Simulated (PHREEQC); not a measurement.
PHREEQC input (ion-association model, phreeqc.dat):

```
SOLUTION 1
  temp 20
  units mmol/kgw
  pH 7 charge
  F 56.7
  Na 50
  P 2.1
END
```

Output (species under 1e-08 mol/kgw left out):

```
Initial solution 1.

-----------------------------Solution composition------------------------------

	Elements           Molality       Moles

	F                 5.670e-02   5.670e-02
	Na                5.000e-02   5.000e-02
	P                 2.100e-03   2.100e-03

----------------------------Description of solution----------------------------

                                       pH  =   3.839      Charge balance
                                       pe  =   4.000
    Specific Conductance (µS/cm,  20°C)  = 3952
                        Density (g/cm³)  =   1.00057
                               Volume (L)  =   1.00187
                        Activity of water  =   0.998
                 Ionic strength (mol/kgw)  =   4.931e-02
                       Mass of water (kg)  =   1.000e+00
                 Total alkalinity (eq/kg)  =  -8.800e-03
                       Temperature (°C)  =  20.00
                  Electrical balance (eq)  =  -6.999e-14
 Percent error, 100*(Cat-|An|)/(Cat+|An|)  =  -0.00
                               Iterations  =   8
                                  Total H  = 1.110254e+02
                                  Total O  = 5.551462e+01

----------------------------Distribution of species----------------------------

                                               Log       Log       Log    mole V
   Species          Molality    Activity  Molality  Activity     Gamma  cm³/mol

   H+              1.694e-04   1.449e-04    -3.771    -3.839    -0.068      0.00
   H2O             5.551e+01   9.982e-01     1.744    -0.001     0.000     18.05
F             5.670e-02
   F-              4.599e-02   3.743e-02    -1.337    -1.427    -0.090     -1.21
   HF              7.354e-03   7.438e-03    -2.133    -2.129     0.005     12.26
   HF2-            1.244e-03   1.024e-03    -2.905    -2.990    -0.084     21.98
   NaF             8.651e-04   8.750e-04    -3.063    -3.058     0.005      7.06
Na            5.000e-02
   Na+             4.913e-02   4.063e-02    -1.309    -1.391    -0.083     -1.49
   NaF             8.651e-04   8.750e-04    -3.063    -3.058     0.005      7.06
   NaHPO4-         6.812e-08   5.658e-08    -7.167    -7.247    -0.081     36.94
P             2.100e-03
   H2PO4-          2.064e-03   1.715e-03    -2.685    -2.766    -0.081     33.54
   H3PO4           3.403e-05   3.442e-05    -4.468    -4.463     0.005     47.12
   HPO4-2          1.525e-06   7.142e-07    -5.817    -6.146    -0.329      7.54
   NaHPO4-         6.812e-08   5.658e-08    -7.167    -7.247    -0.081     36.94

------------------------------Saturation indices-------------------------------

  Phase               SI** log IAP   log K(293 K,   1 atm)

  H2(g)           -15.72    -18.81   -3.09  H2
  H2O(g)           -1.63     -0.00    1.63  H2O
  O2(g)           -53.56    -56.41   -2.85  O2

**For a gas, SI = log10(fugacity). Fugacity = pressure * phi / 1 atm.
  For ideal gases, phi = 1.
```

No solid was allowed to form. Species that the database lacks are ignored. Rows of some solids may be left out of the saturation table. The pe isn't typed and stays at its default of 4, so the indices of metals, sulfur and redox gases mean little.
